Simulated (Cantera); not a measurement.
A closed system holds: 1 mol Ti(NMe2)4, 0.087 mol O2, 21 mol H2, at 1048.15 K.

These are equilibrium values from Cantera (NASA tables, ideal gas, pure condensed phases), not measurements of a reactor. Candidate condensed phases: C, C6H6, C7H8, C8H18, H2O, Ti, TiC, TiN, TiO, TiO2, Ti2O3, Ti3O5, Ti4O7; 139 gas species. The feed counts by its element totals alone. Mutual solubility and eutectic melting of coexisting phases are not modelled. TiN: taken at fixed stoichiometry. Condensed phases not in the tables: Magnéli phases beyond Ti4O7. Equilibrium is a limit: real reactors are often held back by kinetics, nucleation or transport.

x: gas mole fraction; n: condensed amount in mol.

```
P (Pa)   x H2    x CH4    x N2     x CO     x H2O    x NH3    x HCN  n C(graphite)  n TiN(s)  n Ti4O7(s)  n TiO2(rutile)
------  -----  -------  ------  -------  --------  -------  -------  -------------  --------  ----------  --------------
10      0.952  5.28e-6  0.0433  0.00502   8.91e-8  8.28e-9  2.20e-6           7.83      1.00           0               0
46      0.952  2.43e-5  0.0433  0.00502   4.10e-7  3.81e-8  2.20e-6           7.83      1.00           0               0
220     0.952        …  0.0433  0.00502         …        …  2.20e-6           7.82      1.00           0               0
1000    0.951        …  0.0433  0.00501         …        …  2.20e-6           7.81      1.00           0               0
4600    0.949  0.00242  0.0434  0.00499   4.06e-5  3.80e-6  2.20e-6           7.74      1.00           0               0
22000   0.941   0.0114  0.0443  0.00307  0.000119  1.81e-5  2.21e-6           7.51     0.963     0.00925               0
100000  0.905   0.0477  0.0464  0.00102  0.000173  7.95e-5  2.22e-6           6.39     0.933           0          0.0673
```

Problem. Some entries are withheld; supply them.

Solution. 
- 220, x CH4: 0.000116
- 220, x H2O: 1.96e-6
- 220, x NH3: 1.82e-7
- 1000, x CH4: 0.000527
- 1000, x H2O: 8.89e-6
- 1000, x NH3: 8.28e-7
